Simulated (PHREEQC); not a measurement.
0.57 g of hydrous ferric oxide (600 m²/g; 0.2 weak and 0.005 strong sites per Fe, Dzombak-Morel constants, diffuse double layer) in 1 kg of water with 0.005 mol/kgw of an inert sodium salt and 1.4e-05 mol CdCl2, at 25 °C; the pH is set by adding NaOH or the inert anion's acid. Oxygen is held at 0.21 atm. No CO2 enters from the air. Nothing may precipitate in this run.

The series has 17 steps of pH, from 3 to 11.

Model: ion-association model, wateq4f.dat, run in PHREEQC.

Problem. Near which pH is half of the Cd sorbed, and on which side is more sorbed?

Solution. Near pH 6.2, with more sorbed at higher pH.

The oxide is taken as insoluble; below pH 4 it would dissolve.
